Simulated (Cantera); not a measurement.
Cantera with NASA thermochemical tables; ideal gases at 1 bar, condensed phases pure. Values are per mole of reaction as written; species without (g) are pure solids or liquids, kept so even where they would boil at 1 bar.

3 Mg + 3 CO(g) + 2 O3(g) ⇌ 3 MgCO3

```tsv
T (K)	ΔH° (kJ)	ΔS° (J/K)	ΔG° (kJ)	log10 K
300	-3287.2	-971.1	-2995.8	521.61
600	[?]	[?]	[?]	[?]
650	-3277.5	-953.0	-2658.0	213.59
700	[?]	[?]	[?]	[?]
750	-3271.2	-944.2	-2563.1	178.51
800	-3267.8	-939.7	-2516.0	164.28
850	-3264.1	-935.2	-2469.2	151.73
900	-3260.2	-930.7	-2422.5	140.60
```

Task: Fill in the missing entries.

Result: 
- 600, ΔH° (kJ): -3280.1
- 600, ΔS° (J/K): -957.3
- 600, ΔG° (kJ): -2705.8
- 600, log10 K: 235.55
- 700, ΔH° (kJ): -3274.5
- 700, ΔS° (J/K): -948.6
- 700, ΔG° (kJ): -2610.4
- 700, log10 K: 194.79
